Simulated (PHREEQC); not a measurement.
## Brine: an equilibrium model

Dissolve 4.4 mol KOH and 0.39 mol NaCl per kg of water at 25 °C. Closed to the air; pH follows from the charge balance.

All values are PHREEQC results (Pitzer model, pitzer.dat), not measurements.

Problem. Give the saturation index SI = log(IAP/K) of Halite (NaCl), Sylvite (KCl), before anything precipitates. Which could form?

Solution. Halite -2.91; Sylvite -0.96. All of them are undersaturated. (pH 15.14.)

In brines, pH and single-ion activities rest on the MacInnes convention.
